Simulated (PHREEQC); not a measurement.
## Metal-bearing waste water: speciation

A solution holds 0.076 mol Pb(NO3)2, 0.0005 mol CuCl2, 0.26 mol HCl and 0.0052 mol Na2SO4 per kg of water, at 66 °C. Closed to the air; pH follows from the charge balance.

The numbers come from PHREEQC with the ion-association model, wateq4f.dat.

Each row changes one thing in this solution. No solid was allowed to form.

| case | pH | ionic strength (mol/kgw) | Cl- (mol/kgw) | NO3- (mol/kgw) | PbCl+ (mol/kgw) | Pb+2 (mol/kgw) | SI of Cotunnite (PbCl2) | SI of Anglesite (PbSO4) |
|---|---|---|---|---|---|---|---|---|
| as made | 0.71 | 0.362 | 0.197 | 0.146 | 0.0536 | 0.0120 | -0.03 | +0.88 |
| diluted 2-fold with water | 1.00 | 0.189 | 0.103 | 0.0734 | 0.0250 | 0.00915 | -0.60 | +0.80 |
| Na2SO4 replaced by NaHSO4 at the same molality | 0.70 | 0.362 | 0.197 | 0.146 | 0.0536 | 0.0120 | -0.03 | +0.87 |
| HCl from 0.26 to 0.286 mol/kgw | 0.67 | 0.386 | 0.221 | 0.147 | 0.0545 | 0.0110 | +0.02 | +0.80 |
| Pb(NO3)2 from 0.076 to 0.038 mol/kgw | 0.71 | 0.313 | 0.226 | 0.0746 | 0.0283 | 0.00539 | -0.24 | +0.54 |
| temperature from 66 to 55 °C | 0.71 | 0.365 | 0.199 | 0.145 | 0.0506 | 0.0135 | +0.17 | +1.10 |
| Na2SO4 from 0.0052 to 0.0026 mol/kgw | 0.71 | 0.360 | 0.197 | 0.146 | 0.0537 | 0.0120 | -0.03 | +0.57 |
| temperature from 66 to 5 °C | 0.70 | 0.383 | 0.212 | 0.140 | 0.0312 | 0.0234 | +1.21 | +2.03 |

Species that the database lacks are ignored. Some of these states are supersaturated (in Anglesite, Cotunnite, for instance). Constants without temperature data keep their 25 °C values here.
